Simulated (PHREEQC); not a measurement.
Dissolve 0.22 mol/kgw CuSO4, 8.4e-05 mol/kgw CuCl2, 0.0068 mol/kgw H2SO4 and 0.021 mol/kgw Na2SO4 at 25 °C. Closed to the air; pH follows from the charge balance.

The numbers come from PHREEQC with the ion-association model, wateq4f.dat.

**Question.** Give the saturation index SI = log(IAP/K) of Chalcanthite (CuSO4:5H2O), Antlerite (Cu3(OH)4SO4), Mirabilite (Na2SO4:10H2O), Tenorite (CuO), before anything precipitates. Which could form?

**Answer.** Chalcanthite -0.57; Antlerite -4.45; Mirabilite -3.68; Tenorite -4.10. All of them are undersaturated. (pH 2.55.)
